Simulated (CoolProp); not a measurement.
A single-stage vapour-compression cycle with the fluid: evaporating at 275.15 K (dew point), condensing at 313.15 K (bubble point), superheat 8 K, subcooling 0 K, compressor efficiency 0.8, no pressure losses. The same conditions are run with several fluids, on thermodynamics alone (safety and materials aside).

Computed with CoolProp (reference Helmholtz-energy equation of state of each fluid (R507A: Lemmon 2003; CH2F2 (R32): Tillner-Roth 1997; R125: Lemmon 2005; R11: Jacobsen 1992; R1234ze(E): Thol 2016; dimethyl ether: Wu 2011)). Blends and air are pseudo-pure fits.

Rank R507A, CH2F2 (R32), R125, R11, R1234ze(E), dimethyl ether by cooling COP, highest first.

R11 (5.17), dimethyl ether (4.94), R1234ze(E) (4.74), CH2F2 (R32) (4.50), R507A (4.24), R125 (4.07)

```tsv
fluid	pressure ratio	discharge temperature (K)	refrigerating effect (kJ/kg)	volumetric capacity (kJ/m³)
R507A	2.81	328.7	111	3620
CH2F2 (R32)	2.86	359.9	250	5580
R125	2.81	325.9	86.5	3690
R11	3.99	338.9	160	417
R1234ze(E)	3.29	324.6	138	1670
dimethyl ether	3.11	339.3	353	2110
```
